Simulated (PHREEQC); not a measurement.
PHREEQC input (ion-association model, phreeqc.dat):

```
SOLUTION 1
  temp 84
  units mmol/kgw
  pH 7 charge
  S(6) 4.7
  Ca 4.7
  P 0.39
  Na 0.78
  Cl 0.71
  K 0.71
END
```

Output (species under 1e-12 mol/kgw left out):

```
Initial solution 1.

-----------------------------Solution composition------------------------------

	Elements           Molality       Moles

	Ca                4.700e-03   4.700e-03
	Cl                7.100e-04   7.100e-04
	K                 7.100e-04   7.100e-04
	Na                7.800e-04   7.800e-04
	P                 3.900e-04   3.900e-04
	S(6)              4.700e-03   4.700e-03

----------------------------Description of solution----------------------------

                                       pH  =   7.412      Charge balance
                                       pe  =   4.000
    Specific Conductance (µS/cm,  84°C)  = 2525
                        Density (g/cm³)  =   0.96996
                               Volume (L)  =   1.03175
                        Activity of water  =   1.000
                 Ionic strength (mol/kgw)  =   1.540e-02
                       Mass of water (kg)  =   1.000e+00
                 Total alkalinity (eq/kg)  =   3.900e-04
                       Temperature (°C)  =  84.00
                  Electrical balance (eq)  =   1.301e-17
 Percent error, 100*(Cat-|An|)/(Cat+|An|)  =   0.00
                               Iterations  =   9
                                  Total H  = 1.110128e+02
                                  Total O  = 5.552659e+01

----------------------------Distribution of species----------------------------

                                               Log       Log       Log    mole V
   Species          Molality    Activity  Molality  Activity     Gamma  cm³/mol

   OH-             9.145e-06   7.922e-06    -5.039    -5.101    -0.062     -4.69
   H+              4.365e-08   3.874e-08    -7.360    -7.412    -0.052      0.00
   H2O             5.551e+01   9.998e-01     1.744    -0.000     0.000     18.59
Ca            4.700e-03
   Ca+2            3.406e-03   1.987e-03    -2.468    -2.702    -0.234    -18.58
   CaSO4           1.063e-03   1.067e-03    -2.973    -2.972     0.002      8.70
   CaHPO4          1.916e-04   1.922e-04    -3.718    -3.716     0.002     (0)
   CaPO4-          3.398e-05   2.971e-05    -4.469    -4.527    -0.058     (0)
   CaH2PO4+        4.995e-06   4.367e-06    -5.301    -5.360    -0.058     (0)
   CaOH+           9.797e-09   8.513e-09    -8.009    -8.070    -0.061     (0)
   CaHSO4+         9.935e-10   8.633e-10    -9.003    -9.064    -0.061     (0)
Cl            7.100e-04
   Cl-             7.100e-04   6.158e-04    -3.149    -3.211    -0.062     17.31
K             7.100e-04
   K+              6.864e-04   5.948e-04    -3.163    -3.226    -0.062     10.08
   KSO4-           2.356e-05   2.060e-05    -4.628    -4.686    -0.058     33.91
   KHPO4-          9.326e-08   8.154e-08    -7.030    -7.089    -0.058     35.29
Na            7.800e-04
   Na+             7.689e-04   6.700e-04    -3.114    -3.174    -0.060      0.27
   NaSO4-          1.095e-05   9.575e-06    -4.961    -5.019    -0.058      9.40
   NaHPO4-         1.050e-07   9.184e-08    -6.979    -7.037    -0.058     33.77
P             3.900e-04
   CaHPO4          1.916e-04   1.922e-04    -3.718    -3.716     0.002     (0)
   HPO4-2          1.212e-04   7.030e-05    -3.917    -4.153    -0.237      2.85
   H2PO4-          3.806e-05   3.328e-05    -4.419    -4.478    -0.058     31.31
   CaPO4-          3.398e-05   2.971e-05    -4.469    -4.527    -0.058     (0)
   CaH2PO4+        4.995e-06   4.367e-06    -5.301    -5.360    -0.058     (0)
   NaHPO4-         1.050e-07   9.184e-08    -6.979    -7.037    -0.058     33.77
   KHPO4-          9.326e-08   8.154e-08    -7.030    -7.089    -0.058     35.29
   PO4-3           7.791e-09   2.189e-09    -8.108    -8.660    -0.551    -30.50
   H3PO4           3.402e-10   3.415e-10    -9.468    -9.467     0.002     49.14
S(6)          4.700e-03
   SO4-2           3.602e-03   2.087e-03    -2.443    -2.681    -0.237     15.23
   CaSO4           1.063e-03   1.067e-03    -2.973    -2.972     0.002      8.70
   KSO4-           2.356e-05   2.060e-05    -4.628    -4.686    -0.058     33.91
   NaSO4-          1.095e-05   9.575e-06    -4.961    -5.019    -0.058      9.40
   HSO4-           4.158e-08   3.613e-08    -7.381    -7.442    -0.061     41.34
   CaHSO4+         9.935e-10   8.633e-10    -9.003    -9.064    -0.061     (0)

------------------------------Saturation indices-------------------------------

  Phase               SI** log IAP   log K(357 K,   1 atm)

  Gypsum           -0.62     -5.38   -4.76  CaSO4:2H2O
  H2(g)           -23.06    -26.19   -3.12  H2
  H2O(g)           -0.26     -0.00    0.26  H2O
  Halite           -7.99     -6.38    1.61  NaCl
  Hydroxyapatite   11.48      3.68   -7.80  Ca5(PO4)3OH
  O2(g)           -21.00    -24.11   -3.11  O2
  Sylvite          -7.58     -6.44    1.15  KCl

**For a gas, SI = log10(fugacity). Fugacity = pressure * phi / 1 atm.
  For ideal gases, phi = 1.
```

No solid was allowed to form. The solution is supersaturated, for example in Hydroxyapatite, so a real one may precipitate; this is no full list. Constants without temperature data keep their 25 °C values here. Rows of some solids may be left out of the saturation table. The pe isn't typed and stays at its default of 4, so the indices of metals, sulfur and redox gases mean little. Solids whose constants lack an enthalpy keep their 25 °C log K in the table.
